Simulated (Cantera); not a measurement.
Input (Python, Cantera) and output of one run.

```python
import numpy as np
import cantera as ct

gas_names = """
    N2O O3
""".split()
cond_names = """
    AL(cr) AL(L) ALN(s)
""".split()


def load(file, names, dense=False):
    # The tables refer to 1 bar. Condensed volumes are neglected.
    table = {s.name: s for s in ct.Species.list_from_file(file)}
    out = []
    for n in names:
        d = dict(table[n].input_data)
        d["thermo"] = dict(d["thermo"], **{"reference-pressure": 1e5})
        if dense:
            d["equation-of-state"] = {"model": "constant-volume", "density": "1e6 g/cm^3"}
        out.append(ct.Species.from_dict(d))
    return out


species = {s.name: s for s in load("nasa_gas.yaml", gas_names) + load("nasa_condensed.yaml", cond_names)}
# Each term lists the table entries of one substance; the one whose range holds T is used.
reactions = {
    '3 N2O(g) + 6 Al = O3(g) + 6 AlN':
        [(-3, ['N2O']), (-6, ['AL(cr)', 'AL(L)']), (1, ['O3']), (6, ['ALN(s)'])],
}


def pick(names, T):
    return next(species[n] for n in names if species[n].thermo.min_temp <= T <= species[n].thermo.max_temp)


results = []
for label, terms in reactions.items():
    print(label)
    print("     T/K   dH/kJ  dS/(J/K)   dG/kJ   log10 K")
    for T in [400, 450, 500, 550, 600, 650, 700]:
        used = [(nu, pick(names, T)) for nu, names in terms]
        dH = sum(nu * s.thermo.h(T) for nu, s in used) / 1e6
        dS = sum(nu * s.thermo.s(T) for nu, s in used) / 1e3
        dG = dH - T * dS / 1e3
        logK = -dG * 1e6 / (ct.gas_constant * T * np.log(10))
        results.append((label, T, dH, dS, dG, logK, [s.name for _, s in used]))
        print(f"{T:8g} {dH:8.1f} {dS:8.1f} {dG:8.1f} {logK:8.2f}")
```

Output:

```
3 N2O(g) + 6 Al = O3(g) + 6 AlN
     T/K   dH/kJ  dS/(J/K)   dG/kJ   log10 K
     400  -2013.9   -478.8  -1822.4   237.98
     450  -2014.7   -480.6  -1798.4   208.75
     500  -2015.2   -481.6  -1774.4   185.36
     550  -2015.4   -482.0  -1750.3   166.22
     600  -2015.5   -482.2  -1726.2   150.27
     650  -2015.6   -482.3  -1702.1   136.78
     700  -2015.7   -482.5  -1677.9   125.21
```

Source: NASA polynomial tables (part measured, part estimated), evaluated in Cantera. Condensed species are held in their standard states even where they would react or evaporate.
